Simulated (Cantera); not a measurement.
Reactions in the system H-N-Nb-O

Standard-state values (1 bar) from the NASA 1993 polynomials, evaluated with Cantera. Values are per mole of reaction as written; species without (g) are pure solids or liquids, kept so even where they would boil at 1 bar. NbO: taken at fixed stoichiometry.

Nb₂O₅ + 2 NH₃(g) = 2 NbO + N₂(g) + 3 H₂O(g)

```csv
T (K),ΔH° (kJ),ΔS° (J/K),ΔG° (kJ),log10 K
300,426.7,327.3,328.5,-57.19
623,424.4,323.5,222.9,-18.69
648,423.9,322.7,214.8,-17.31
673,423.4,321.9,206.7,-16.05
698,422.9,321.1,198.7,-14.87
723,422.3,320.3,190.7,-13.78
```
